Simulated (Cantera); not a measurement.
Cantera with NASA thermochemical tables; ideal gases at 1 bar, condensed phases pure. Values are per mole of reaction as written; species without (g) are pure solids or liquids, kept so even where they would boil at 1 bar.

2 NO(g) + ZrO₂(g) = 2 NO₂(g) + Zr

```tsv
T (K)	ΔH° (kJ)	ΔS° (J/K)	ΔG° (kJ)	log10 K	condensed phases
550	___	___	___	___	Zr(α)
625	___	___	___	___	Zr(α)
700	172.3	-176.2	295.7	-22.06	Zr(α)
775	172.9	-175.4	308.9	-20.82	Zr(α)
850	173.6	-174.6	322.0	-19.79	Zr(α)
925	174.4	-173.7	335.0	-18.92	Zr(α)
1000	175.3	-172.7	348.0	-18.18	Zr(α)
1075	176.3	-171.7	360.9	-17.54	Zr(α)
1150	181.4	-167.3	373.7	-16.98	Zr(β)
1225	182.2	-166.6	386.2	-16.47	Zr(β)
1300	183.1	-165.9	398.7	-16.02	Zr(β)
```

Fill in the missing entries.


- 550, ΔH° (kJ): 171.6
- 550, ΔS° (J/K): -177.3
- 550, ΔG° (kJ): 269.1
- 550, log10 K: -25.56
- 625, ΔH° (kJ): 171.9
- 625, ΔS° (J/K): -176.8
- 625, ΔG° (kJ): 282.4
- 625, log10 K: -23.60
